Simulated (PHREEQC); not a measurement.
Part of a PHREEQC output (ion-association model, wateq4f.dat) (species under 1e-09 mol/kgw left out):

```
Initial solution 1.

-----------------------------Solution composition------------------------------

	Elements           Molality       Moles

	Cl                2.300e+00   2.300e+00
	Mg                7.100e-04   7.100e-04
	N(5)              4.400e-02   4.400e-02
	Na                1.200e+00   1.200e+00
	Pb                2.200e-02   2.200e-02
	S(6)              7.100e-04   7.100e-04

----------------------------Description of solution----------------------------

                                       pH  =   0.100      Charge balance
                                       pe  =   4.000
                        Activity of water  =   0.922
                 Ionic strength (mol/kgw)  =   2.310e+00
                       Mass of water (kg)  =   1.000e+00
                 Total alkalinity (eq/kg)  =  -1.100e+00
                       Temperature (°C)  =  25.00
                  Electrical balance (eq)  =  -5.746e-14
 Percent error, 100*(Cat-|An|)/(Cat+|An|)  =  -0.00
                               Iterations  =  11
                                  Total H  = 1.121124e+02
                                  Total O  = 5.564106e+01

----------------------------Distribution of species----------------------------

                                               Log       Log       Log    mole V
   Species          Molality    Activity  Molality  Activity     Gamma  cm³/mol

   H+              1.099e+00   7.944e-01     0.041    -0.100    -0.141      0.00
   H2O             5.551e+01   9.216e-01     1.744    -0.035     0.000     18.07
Cl            2.300e+00
   Cl-             2.244e+00   1.269e+00     0.351     0.104    -0.247     (0)
   PbCl3-          8.483e-03   9.426e-03    -2.071    -2.026     0.046     (0)
   PbCl2           5.492e-03   9.348e-03    -2.260    -2.029     0.231     (0)
   PbCl+           4.182e-03   4.646e-03    -2.379    -2.333     0.046     (0)
   PbCl4-2         3.757e-03   5.727e-03    -2.425    -2.242     0.183     (0)
Mg            7.100e-04
   Mg+2            7.098e-04   3.057e-04    -3.149    -3.515    -0.366     (0)
   MgSO4           1.974e-07   3.360e-07    -6.705    -6.474     0.231     (0)
N(5)          4.400e-02
   NO3-            4.397e-02   2.152e-02    -1.357    -1.667    -0.310     (0)
   PbNO3+          2.634e-05   2.927e-05    -4.579    -4.534     0.046     (0)
Na            1.200e+00
   Na+             1.200e+00   9.857e-01     0.079    -0.006    -0.085     (0)
   NaSO4-          3.754e-05   2.316e-05    -4.426    -4.635    -0.210     (0)
Pb            2.200e-02
   PbCl3-          8.483e-03   9.426e-03    -2.071    -2.026     0.046     (0)
   PbCl2           5.492e-03   9.348e-03    -2.260    -2.029     0.231     (0)
   PbCl+           4.182e-03   4.646e-03    -2.379    -2.333     0.046     (0)
   PbCl4-2         3.757e-03   5.727e-03    -2.425    -2.242     0.183     (0)
   Pb+2            6.031e-05   9.194e-05    -4.220    -4.036     0.183     (0)
   PbNO3+          2.634e-05   2.927e-05    -4.579    -4.534     0.046     (0)
   PbSO4           1.424e-07   2.424e-07    -6.846    -6.615     0.231     (0)
S(6)          7.100e-04
   HSO4-           6.274e-04   3.621e-04    -3.202    -3.441    -0.239     (0)
   SO4-2           4.469e-05   4.688e-06    -4.350    -5.329    -0.979     (0)
   NaSO4-          3.754e-05   2.316e-05    -4.426    -4.635    -0.210     (0)
   MgSO4           1.974e-07   3.360e-07    -6.705    -6.474     0.231     (0)
   PbSO4           1.424e-07   2.424e-07    -6.846    -6.615     0.231     (0)

------------------------------Saturation indices-------------------------------

  Phase               SI** log IAP   log K(298 K,   1 atm)

  Anglesite        -1.58     -9.37   -7.79  PbSO4
  Brucite         -20.23     -3.39   16.84  Mg(OH)2
  Cotunnite         0.94     -3.83   -4.77  PbCl2
  Epsomite         -6.95     -9.09   -2.14  MgSO4:7H2O
  H2(g)            -8.20    -11.35   -3.15  H2
  H2O(g)           -1.55     -0.04    1.51  H2O
  Halite           -1.48      0.10    1.58  NaCl
  Larnakite       -12.96    -13.24   -0.28  PbO:PbSO4
  Litharge        -16.59     -3.87   12.72  PbO
  Massicot        -16.78     -3.87   12.91  PbO
  Minium          -77.14     -3.45   73.69  Pb3O4
  Mirabilite       -4.58     -5.70   -1.11  Na2SO4:10H2O
  O2(g)           -66.86    -69.75   -2.89  O2
  Pb(OH)2         -12.06     -3.91    8.15  Pb(OH)2
  Pb2O(OH)2       -33.98     -7.78   26.20  PbO:Pb(OH)2
  Pb2O3           -60.62      0.42   61.04  Pb2O3
  Pb3O2SO4        -27.51    -17.11   10.40  PbSO4:2PbO
  Pb4(OH)6SO4     -42.19    -21.09   21.10  Pb4(OH)6SO4
  Pb4O3SO4        -43.08    -20.98   22.10  PbSO4:3PbO
  PbMetal         -16.31    -12.04    4.27  Pb
  PbO:0.3H2O      -16.86     -3.88   12.98  PbO:0.33H2O
  Plattnerite     -45.01      4.29   49.30  PbO2
  Thenardite       -5.16     -5.34   -0.18  Na2SO4

**For a gas, SI = log10(fugacity). Fugacity = pressure * phi / 1 atm.
  For ideal gases, phi = 1.
```

Problem. What share of the Pb does its main species hold, and what mean charge does dissolved Pb carry?

Solution. PbCl3- holds 39 % of the Pb; over all its species the charge per Pb is -0.53.

This is a speciation only: nothing precipitates in the calculation. The solution is supersaturated, for example in Cotunnite, so a real one may precipitate; this is no full list. The ionic strength is past about 0.7 mol/kgw, beyond the range of this activity model, so the values are rough. Complexes and solids missing from the database can't appear. Rows of some solids may be left out of the saturation table. The pe isn't typed and stays at its default of 4, so the indices of metals, sulfur and redox gases mean little.
